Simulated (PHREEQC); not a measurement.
PHREEQC input (ion-association model, phreeqc.dat):

```
SOLUTION 1
  temp 25
  units mg/L
  pH 2.89
  pe 8.1
  Na 100 charge
  K 5.53
  Ca 10.8
  Mg 6.9
  Cl 44.9
  S(6) 337 as SO4
  Pb 16.9
END
```

Output (species under 1e-10 mol/kgw left out):

```
Initial solution 1.

-----------------------------Solution composition------------------------------

	Elements           Molality       Moles

	Ca                2.696e-04   2.696e-04
	Cl                1.267e-03   1.267e-03
	K                 1.415e-04   1.415e-04
	Mg                2.840e-04   2.840e-04
	Na                5.182e-03   5.182e-03  Charge balance
	Pb                8.161e-05   8.161e-05
	S(6)              3.510e-03   3.510e-03

----------------------------Description of solution----------------------------

                                       pH  =   2.890
                                       pe  =   8.100
    Specific Conductance (µS/cm,  25°C)  = 1278
                        Density (g/cm³)  =   0.99752
                               Volume (L)  =   1.00303
                        Activity of water  =   1.000
                 Ionic strength (mol/kgw)  =   1.116e-02
                       Mass of water (kg)  =   1.000e+00
                 Total alkalinity (eq/kg)  =  -1.693e-03
                       Temperature (°C)  =  25.00
                  Electrical balance (eq)  =   9.816e-12
 Percent error, 100*(Cat-|An|)/(Cat+|An|)  =   0.00
                               Iterations  =   8
                                  Total H  = 1.110141e+02
                                  Total O  = 5.552026e+01

----------------------------Distribution of species----------------------------

                                               Log       Log       Log    mole V
   Species          Molality    Activity  Molality  Activity     Gamma  cm³/mol

   H+              1.416e-03   1.288e-03    -2.849    -2.890    -0.041      0.00
   H2O             5.551e+01   9.998e-01     1.744    -0.000     0.000     18.07
Ca            2.696e-04
   Ca+2            2.186e-04   1.438e-04    -3.660    -3.842    -0.182    -17.91
   CaSO4           5.055e-05   5.068e-05    -4.296    -4.295     0.001      7.50
   CaHSO4+         4.782e-07   4.292e-07    -6.320    -6.367    -0.047     (0)
Cl            1.267e-03
   Cl-             1.266e-03   1.134e-03    -2.898    -2.945    -0.048     18.14
   PbCl+           1.508e-06   1.354e-06    -5.821    -5.869    -0.047      8.01
   PbCl2           2.427e-09   2.433e-09    -8.615    -8.614     0.001     34.97
K             1.415e-04
   K+              1.396e-04   1.250e-04    -3.855    -3.903    -0.048      9.07
   KSO4-           1.932e-06   1.741e-06    -5.714    -5.759    -0.045     34.17
Mg            2.840e-04
   Mg+2            2.173e-04   1.439e-04    -3.663    -3.842    -0.179    -21.60
   MgSO4           6.671e-05   6.688e-05    -4.176    -4.175     0.001      5.84
Na            5.182e-03
   Na+             5.131e-03   4.612e-03    -2.290    -2.336    -0.046     -1.37
   NaSO4-          5.086e-05   4.582e-05    -4.294    -4.339    -0.045     14.38
Pb            8.161e-05
   Pb+2            4.623e-05   2.998e-05    -4.335    -4.523    -0.188    -15.31
   PbSO4           3.333e-05   3.341e-05    -4.477    -4.476     0.001     (0)
   PbCl+           1.508e-06   1.354e-06    -5.821    -5.869    -0.047      8.01
   Pb(SO4)2-2      5.360e-07   3.475e-07    -6.271    -6.459    -0.188     (0)
   PbCl2           2.427e-09   2.433e-09    -8.615    -8.614     0.001     34.97
   PbOH+           5.056e-10   4.537e-10    -9.296    -9.343    -0.047     (0)
S(6)          3.510e-03
   SO4-2           3.028e-03   1.982e-03    -2.519    -2.703    -0.184     14.79
   HSO4-           2.766e-04   2.482e-04    -3.558    -3.605    -0.047     40.35
   MgSO4           6.671e-05   6.688e-05    -4.176    -4.175     0.001      5.84
   NaSO4-          5.086e-05   4.582e-05    -4.294    -4.339    -0.045     14.38
   CaSO4           5.055e-05   5.068e-05    -4.296    -4.295     0.001      7.50
   PbSO4           3.333e-05   3.341e-05    -4.477    -4.476     0.001     (0)
   KSO4-           1.932e-06   1.741e-06    -5.714    -5.759    -0.045     34.17
   Pb(SO4)2-2      5.360e-07   3.475e-07    -6.271    -6.459    -0.188     (0)
   CaHSO4+         4.782e-07   4.292e-07    -6.320    -6.367    -0.047     (0)

------------------------------Saturation indices-------------------------------

  Phase               SI** log IAP   log K(298 K,   1 atm)

  Anglesite         0.56     -7.23   -7.79  PbSO4
  Gypsum           -1.96     -6.55   -4.58  CaSO4:2H2O
  H2(g)           -22.03    -25.13   -3.10  H2
  H2O(g)           -1.50     -0.00    1.50  H2O
  Halite           -6.85     -5.28    1.57  NaCl
  O2(g)           -39.23    -42.12   -2.89  O2
  Pb(OH)2          -6.89      1.26    8.15  Pb(OH)2
  Sylvite          -7.75     -6.85    0.90  KCl

**For a gas, SI = log10(fugacity). Fugacity = pressure * phi / 1 atm.
  For ideal gases, phi = 1.
```

No solid was allowed to form. Examples of supersaturated solids here: Anglesite. Others may be too. Rows of some solids may be left out of the saturation table.
